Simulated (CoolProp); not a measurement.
A single-stage vapour-compression cycle with the fluid: evaporating at 320.15 K (dew point), condensing at 387.15 K (bubble point), superheat 5 K, subcooling 5 K, compressor efficiency 0.6, no pressure losses. The same conditions are run with several fluids, on thermodynamics alone (safety and materials aside).

Values from CoolProp's reference Helmholtz-energy equation of state of each fluid (R21: Platzer 1990; acetone: Lemmon 2006; toluene: Lemmon 2006; cyclopropane: Polt 1992; R1233zd(E): Akasaka 2022; n-pentane: Thol 2019). The equations of Platzer and Polt are older, rougher fits.

| fluid | cooling COP | pressure ratio | discharge temperature (K) | refrigerating effect (kJ/kg) | volumetric capacity (kJ/m³) |
|---|---|---|---|---|---|
| R21 | 2.22 | 4.83 | 441.0 | 150 | 2250 |
| acetone | 2.38 | 7.15 | 435.6 | 376 | 618 |
| toluene | 2.38 | 10.3 | 414.3 | 289 | 107 |
| cyclopropane | 1.69 | 3.69 | 418.9 | 195 | 4630 |
| R1233zd(E) | 1.96 | 5.21 | 401.1 | 101 | 1430 |
| n-pentane | 1.99 | 5.53 | 388.0 | 196 | 803 |
